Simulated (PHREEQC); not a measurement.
PHREEQC input (ion-association model, wateq4f.dat):

```
SOLUTION 1
  temp 25
  units mol/kgw
  pH 7 charge
  C(4) 0.076
  K 0.076
  F 0.00018
  Na 0.00018
  Cl 0.004
  Li 0.004
END
```

Output:

```
Initial solution 1.

-----------------------------Solution composition------------------------------

	Elements           Molality       Moles

	C(4)              7.600e-02   7.600e-02
	Cl                4.000e-03   4.000e-03
	F                 1.800e-04   1.800e-04
	K                 7.600e-02   7.600e-02
	Li                4.000e-03   4.000e-03
	Na                1.800e-04   1.800e-04

----------------------------Description of solution----------------------------

                                       pH  =   8.143      Charge balance
                                       pe  =   4.000
                        Activity of water  =   0.997
                 Ionic strength (mol/kgw)  =   8.112e-02
                       Mass of water (kg)  =   1.000e+00
                 Total alkalinity (eq/kg)  =   7.600e-02
                       Total CO2 (mol/kg)  =   7.600e-02
                       Temperature (°C)  =  25.00
                  Electrical balance (eq)  =  -8.474e-11
 Percent error, 100*(Cat-|An|)/(Cat+|An|)  =  -0.00
                               Iterations  =   6
                                  Total H  = 1.110865e+02
                                  Total O  = 5.573327e+01

----------------------------Distribution of species----------------------------

                                               Log       Log       Log    mole V
   Species          Molality    Activity  Molality  Activity     Gamma  cm³/mol

   OH-             1.786e-06   1.388e-06    -5.748    -5.858    -0.109     (0)
   H+              8.623e-09   7.191e-09    -8.064    -8.143    -0.079      0.00
   H2O             5.551e+01   9.973e-01     1.744    -0.001     0.000     18.07
C(4)          7.600e-02
   HCO3-           7.411e-02   5.934e-02    -1.130    -1.227    -0.097     (0)
   CO2             9.443e-04   9.621e-04    -3.025    -3.017     0.008     (0)
   CO3-2           9.413e-04   3.870e-04    -3.026    -3.412    -0.386     (0)
   NaHCO3          4.536e-06   4.622e-06    -5.343    -5.335     0.008     (0)
   NaCO3-          1.246e-06   9.980e-07    -5.904    -6.001    -0.097     (0)
Cl            4.000e-03
   Cl-             4.000e-03   3.118e-03    -2.398    -2.506    -0.108     (0)
F             1.800e-04
   F-              1.800e-04   1.399e-04    -3.745    -3.854    -0.109     (0)
   NaF             1.094e-08   1.115e-08    -7.961    -7.953     0.008     (0)
   HF              1.481e-09   1.509e-09    -8.829    -8.821     0.008     (0)
   HF2-            1.042e-12   8.099e-13   -11.982   -12.092    -0.109     (0)
   H2F2            5.823e-18   5.933e-18   -17.235   -17.227     0.008     (0)
H(0)          7.187e-28
   H2              3.593e-28   3.661e-28   -27.444   -27.436     0.008     (0)
K             7.600e-02
   K+              7.600e-02   5.924e-02    -1.119    -1.227    -0.108     (0)
Li            4.000e-03
   Li+             4.000e-03   3.229e-03    -2.398    -2.491    -0.093     (0)
Na            1.800e-04
   Na+             1.742e-04   1.385e-04    -3.759    -3.859    -0.100     (0)
   NaHCO3          4.536e-06   4.622e-06    -5.343    -5.335     0.008     (0)
   NaCO3-          1.246e-06   9.980e-07    -5.904    -6.001    -0.097     (0)
   NaF             1.094e-08   1.115e-08    -7.961    -7.953     0.008     (0)
O(0)          6.072e-38
   O2              3.036e-38   3.093e-38   -37.518   -37.510     0.008     (0)

------------------------------Saturation indices-------------------------------

  Phase               SI** log IAP   log K(298 K,   1 atm)

  CO2(g)           -1.55     -3.02   -1.47  CO2
  H2(g)           -24.29    -27.44   -3.15  H2
  H2O(g)           -1.51     -0.00    1.51  H2O
  Halite           -7.95     -6.36    1.58  NaCl
  Nahcolite        -4.54     -5.09   -0.55  NaHCO3
  Natron           -9.83    -11.14   -1.31  Na2CO3:10H2O
  O2(g)           -34.62    -37.51   -2.89  O2
  Thermonatrite   -11.26    -11.13    0.12  Na2CO3:H2O
  Trona           -15.42    -16.22   -0.80  NaHCO3:Na2CO3:2H2O

**For a gas, SI = log10(fugacity). Fugacity = pressure * phi / 1 atm.
  For ideal gases, phi = 1.
```

No solid was allowed to form. Rows of some solids may be left out of the saturation table. The pe isn't typed and stays at its default of 4, so the indices of metals, sulfur and redox gases mean little.
